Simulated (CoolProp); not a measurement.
The fluid at 289.47 K and 5.46 MPa flows at 5.5 m/s in a round tube of 25 mm bore and 0.25 µm roughness, fully developed (64/Re and Nu = 3.66 if laminar; Colebrook and Gnielinski if turbulent). The same conditions are run with several fluids, on thermodynamics alone (safety and materials aside).

Model: reference Helmholtz-energy equation of state of each fluid (CHF3 (R23): Penoncello 2003; isobutane: Bücker 2006; propane: Lemmon 2009; CH2F2 (R32): Tillner-Roth 1997; R507A: Lemmon 2003), in CoolProp. Blends and air are pseudo-pure fits.

Question: Rank CHF3 (R23), isobutane, propane, CH2F2 (R32), R507A by Reynolds number, highest first.

Answer: CHF3 (R23) (1700000), CH2F2 (R32) (1050000), R507A (948000), propane (618000), isobutane (438000)

| fluid | Darcy friction factor | pressure drop (Pa/m) | heat-transfer coefficient (W/(m² K)) | mass flow (kg/h) |
|---|---|---|---|---|
| CHF3 (R23) | 0.0110 | 6270 | 11000 | 9190 |
| isobutane | 0.0136 | 4700 | 6630 | 5540 |
| propane | 0.0128 | 4010 | 7640 | 5020 |
| CH2F2 (R32) | 0.0118 | 7240 | 12300 | 9870 |
| R507A | 0.0120 | 8140 | 8260 | 10900 |

Transport values come from each fluid's own correlations; those of CH2F2 (R32) are estimates that may be off by 10 % or more.
